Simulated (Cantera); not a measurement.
Cantera run:

```python
import numpy as np
import cantera as ct

gas_names = """
    C CCL CCL2 CCL3 CCL4 CH CHCL CHCL3 CH2 CH2CL2 CH3 CH3CL CH4 C2 C2CL2 C2CL4 C2CL6 C2H C2HCL
    C2H2,acetylene C2H2,vinylidene C2H3,vinyl C2H4 C2H5 C2H6 C3 C3H3,propargyl C3H4,allene C3H4,propyne
    C3H4,cyclo- C3H5,allyl C3H6,propylene C3H6,cyclo- C3H7,n-propyl C3H7,i-propyl C3H8 C4 C4H2
    C4H4,1,3-cyclo- C4H6,butadiene C4H6,2-butyne C4H6,cyclo- C4H8,1-butene C4H8,cis2-buten
    C4H8,tr2-butene C4H8,isobutene C4H8,cyclo- C4H9,n-butyl C4H9,i-butyl C4H9,s-butyl C4H9,t-butyl
    C4H10,isobutane C4H10,n-butane C5 C5H6,1,3cyclo- C5H8,cyclo- C5H10,1-pentene C5H10,cyclo-
    C5H11,pentyl C5H11,t-pentyl C5H12,n-pentane C5H12,i-pentane CH3C(CH3)2CH3 C6H2 C6H5,phenyl C6H6
    C6H10,cyclo- C6H12,1-hexene C6H12,cyclo- C6H13,n-hexyl C7H7,benzyl C7H8 C7H14,1-heptene
    C7H15,n-heptyl C7H16,n-heptane C8H8,styrene C8H10,ethylbenz C8H16,1-octene C8H17,n-octyl
    C8H18,isooctane C8H18,n-octane C9H19,n-nonyl C10H8,naphthale C10H21,n-decyl C12H9,o-bipheny
    C12H10,bipheny CL CL2 H HCL H2 Si SiC SiC2 SiC4H12 SiCL SiCL2 SiCL3 SiCL4 SiH SiHCL3 SiH2 SiH2CL2
    SiH3 SiH3CL SiH4 Si2 Si2C Si3
""".split()
cond_names = """
    C(gr) C6H6(L) C7H8(L) C8H18(L),n-octa Si(cr) Si(L) SiC(b)
""".split()


def load(file, names, dense=False):
    # The tables refer to 1 bar. Condensed volumes are neglected.
    table = {s.name: s for s in ct.Species.list_from_file(file)}
    out = []
    for n in names:
        d = dict(table[n].input_data)
        d["thermo"] = dict(d["thermo"], **{"reference-pressure": 1e5})
        if dense:
            d["equation-of-state"] = {"model": "constant-volume", "density": "1e6 g/cm^3"}
        out.append(ct.Species.from_dict(d))
    return out


gas = ct.Solution(thermo="ideal-gas", species=load("nasa_gas.yaml", gas_names))
cond = {s.name: ct.Solution(thermo="fixed-stoichiometry", species=[s], name=s.name)
        for s in load("nasa_condensed.yaml", cond_names, dense=True)}
atoms = {
    'SiCl4': {'Si': 1, 'CL': 4},
    'HCl': {'H': 1, 'CL': 1},
    'H2': {'H': 2},
    'C3H8': {'C': 3, 'H': 8},
}
top_T = {'C(gr)': 4500, 'SiC(b)': 3050}  # K; cautious upper limits of use, not melting points


def equilibrate(T, P, feed):
    n = {}
    for name, mol in feed.items():
        for a, k in atoms[name].items():
            n[a] = n.get(a, 0.0) + k * mol
    gas.TPX = T, P, n
    mass = sum(n.values()) * gas.mean_molecular_weight
    gas.equilibrate("TP")
    valid = [c for c in cond.values() if c.min_temp <= T <= top_T.get(c.name, c.max_temp)]
    mix = ct.Mixture([(gas, mass / gas.mean_molecular_weight)] + [(c, 0.0) for c in valid])
    mix.T, mix.P = T, P
    mix.equilibrate("TP", solver="vcs", rtol=1e-11, max_steps=5000)
    return mix


results = []
feed = {'SiCl4': 1, 'HCl': 4.4, 'H2': 4.8, 'C3H8': 0.056}  # mol
T = 1173  # K
P = 10000  # Pa
mix = equilibrate(T, P, feed)
results.append((T, P, feed, dict(zip(mix.species_names, mix.species_moles))))
print(gas.report(threshold=0.0001))
for i in range(1, mix.n_phases):
    print(f"{mix.phase(i).name:16s} {mix.phase_moles(i):12.5e} mol")
```

It prints:

```
       temperature   1173 K
          pressure   10000 Pa
           density   0.033479 kg/m^3
  mean mol. weight   32.652 kg/kmol
   phase of matter   gas

                          1 kg             1 kmol
                     ---------------   ---------------
          enthalpy       -2.1363e+06       -6.9753e+07  J
   internal energy        -2.435e+06       -7.9506e+07  J
           entropy            7687.4          2.51e+05  J/K
    Gibbs function       -1.1154e+07       -3.6418e+08  J
 heat capacity c_p            1190.1             38860  J/K
 heat capacity c_v            935.49             30545  J/K

                      mass frac. Y      mole frac. X     chem. pot. / RT
                     ---------------   ---------------   ---------------
               CH4         0.0002181        0.00044389            -43.68
               HCL           0.47564           0.42598           -37.318
                H2          0.029493           0.47767           -20.958
             SiCL2        0.00052275        0.00017244           -66.204
             SiCL3         0.0052241         0.0012688           -93.043
             SiCL4            0.4789          0.092043           -119.88
            SiHCL3         0.0099777         0.0024054           -103.52
     [ +102 minor]        2.5245e-05        8.6148e-06

C(gr)             1.63370e-01 mol
Si(cr)            0.00000e+00 mol
SiC(b)            0.00000e+00 mol
```

Equilibrium computed with Cantera from the NASA thermochemical tables; the gas is ideal and each condensed phase is pure. The tables' values for SiCl3 are old estimates; treat these amounts as uncertain.
